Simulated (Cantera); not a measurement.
**Silicon oxide and oxynitride deposition: TEOS + CO₂**

Charge: 1 mol TEOS, a varied amount of CO₂, at 3.00 Torr.

Method: chemical equilibrium by Gibbs-energy minimisation in Cantera with the NASA 1993 tables (ideal gas, pure condensed phases). Candidate condensed phases: C, C₆H₆, C₇H₈, C₈H₁₈, H₂O, Si, SiC, SiO₂; 123 gas species. The feed counts by its element totals alone. Mutual solubility and eutectic melting of coexisting phases are not modelled. The tables hold silica as quartz up to 1696 K and as liquid above; real silica turns to tridymite and cristobalite and melts near 1996 K. Rates play no part.

Question: Map the stable condensed phases over T = 573, 673, 773, 873, 973, 1073, 1173, 1273, 1373, 1473, 1573, 1673, 1773 K and n(CO₂) in mol = 0.96, 1.7, 2.9, 5, 8.7, 15, 26.

Answer: 
```
T in K \ n(CO₂) in mol
         0.96  1.7  2.9    5  8.7   15   26
   1773     A    A    A    B    C    C    C
   1673     A    A    A    B    C    C    C
   1573     A    A    A    B    C    C    C
   1473     A    A    A    D    C    C    C
   1373     A    A    A    D    C    C    C
   1273     E    E    E    E    C    C    C
   1173     E    E    E    E    C    C    C
   1073     E    E    E    E    C    C    C
    973     E    E    E    E    C    C    C
    873     E    E    E    E    C    C    C
    773     E    E    E    E    E    C    C
    673     E    E    E    E    E    E    E
    573     E    E    E    E    E    E    E
```
A: C + SiC; B: gas only; C: SiO₂; D: SiC + SiO₂; E: C + SiO₂.
